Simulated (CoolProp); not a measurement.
A simple Rankine cycle with diethyl ether: condensing at 315.15 K, boiler at 1.61 MPa, turbine inlet 419.6 K, turbine efficiency 0.6, pump efficiency 0.8, no recuperator. Each further row changes one setting.

Values from CoolProp's reference Helmholtz-energy equation of state, Thol 2014.

```json
[
 {"case": "as stated", "thermal efficiency (%)": "…", "net work (kJ/kg)": "53.4", "heat in (kJ/kg)": "499", "turbine exit temperature (K)": "…", "volume ratio over the turbine": "…"},
 {"case": "turbine inlet 439.6 K", "thermal efficiency (%)": "…", "net work (kJ/kg)": "58.5", "heat in (kJ/kg)": "550", "turbine exit temperature (K)": "390.4", "volume ratio over the turbine": "13.7"},
 {"case": "condensing temperature 307.15 K", "thermal efficiency (%)": "…", "net work (kJ/kg)": "59.6", "heat in (kJ/kg)": "…", "turbine exit temperature (K)": "362.7", "volume ratio over the turbine": "19.3"},
 {"case": "boiler pressure 1.13 MPa", "thermal efficiency (%)": "9.5", "net work (kJ/kg)": "49.7", "heat in (kJ/kg)": "520", "turbine exit temperature (K)": "379.5", "volume ratio over the turbine": "9.24"},
 {"case": "turbine efficiency 0.5", "thermal efficiency (%)": "8.8", "net work (kJ/kg)": "44.1", "heat in (kJ/kg)": "499", "turbine exit temperature (K)": "371.5", "volume ratio over the turbine": "…"}
]
```

Problem. Fill in the missing entries.

Solution. 
- as stated, thermal efficiency (%): 10.7
- as stated, turbine exit temperature (K): 366.5
- as stated, volume ratio over the turbine: 14.7
- turbine inlet 439.6 K, thermal efficiency (%): 10.6
- condensing temperature 307.15 K, thermal efficiency (%): 11.5
- condensing temperature 307.15 K, heat in (kJ/kg): 518
- turbine efficiency 0.5, volume ratio over the turbine: 14.9
